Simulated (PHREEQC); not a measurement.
Synthetic water in mg/kgw, 25 °C, pH 6.32, pe 11.1:

```
constituent           mg/kgw
------------------  --------
Na                     0.477
K                      0.237
Ca                      1.67
Mg                     0.536
Cl                      3.45
S(6) as SO4             1.75
Alkalinity as HCO3      1.17
Ni                  0.000943
N(5) as NO3           0.0106
Li                   0.00209
Zn                    0.0019
Ba                    0.0076
```

Valence states are taken as typed.

All values are PHREEQC results (ion-association model, wateq4f.dat), not measurements.

```
quantity                    before    after
-------------------------  -------  -------
CaSO4 (mol/kgw)            1.30e-7  2.00e-7
MgSO4 (mol/kgw)            8.05e-8  2.79e-7
CaHCO3+ (mol/kgw)          9.69e-9  1.42e-8
MgHCO3+ (mol/kgw)          4.70e-9  7.76e-9
CO3-2 (mol/kgw)            2.03e-9  3.13e-9
NaSO4- (mol/kgw)           1.75e-9  2.34e-9
SI of Barite (BaSO4)         -2.10    -2.56
SI of Gypsum (CaSO4:2H2O)    -4.61    -4.46
```

**Question.** Which change was made?
A) K from 0.237 to 0.118 mg/kgw
B) K from 0.237 to 0.711 mg/kgw
C) temperature from 25 to 85 °C at the same typed pH

**Answer.** C, temperature from 25 to 85 °C at the same typed pH

This is a speciation only: nothing precipitates in the calculation. Away from 25 °C the constants follow the database's enthalpies or fits; those with neither stay at their 25 °C values.
